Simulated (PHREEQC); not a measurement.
NaOH is added in steps, without added water, to 1 kg of water holding 0.076 mol HNO3 and 0.00012 mol MgCl2, at 25 °C. Oxygen is held at 0.21 atm. The system is closed to CO2. Only these solids could form: Brucite, Halite.

Base run: PHREEQC, ion-association model, wateq4f.dat. Each further column changes one thing. The table gives pH.

| NaOH added (mol) | base | temperature from 25 to 10 °C | HNO3 replaced by KNO3 at the same molality | diluted 5-fold with water | no solid may form |
|---|---|---|---|---|---|
| 0 | 1.20 | 1.20 | 6.98 | 1.86 | 1.20 |
| 0.0075 | 1.24 | 1.24 | 11.75 | 2.16 | 1.24 |
| 0.0125 | 1.27 | 1.27 | 11.98 | 2.61 | 1.27 |
| 0.02 | 1.33 | 1.33 | 12.18 | 11.61 | 1.33 |
| 0.0275 | 1.39 | 1.39 | 12.32 | 12.02 | 1.39 |
| 0.0325 | 1.44 | 1.44 | 12.39 | 12.16 | 1.44 |
| 0.04 | 1.52 | 1.52 | 12.48 | 12.31 | 1.52 |
| 0.0475 | 1.62 | 1.62 | 12.55 | 12.42 | 1.62 |
| 0.0525 | 1.71 | 1.71 | 12.59 | 12.48 | 1.71 |
| 0.06 | 1.87 | 1.87 | 12.65 | 12.55 | 1.87 |
| 0.0675 | 2.15 | 2.15 | 12.69 | 12.62 | 2.15 |
| 0.0725 | 2.53 | 2.53 | 12.72 | 12.65 | 2.53 |
| 0.08 | 11.47 | 12.00 | 12.77 | 12.70 | 11.49 |

 Constants without temperature data keep their 25 °C values here. In at least one series the solution becomes supersaturated in solids that the run did not let form, among them Brucite.
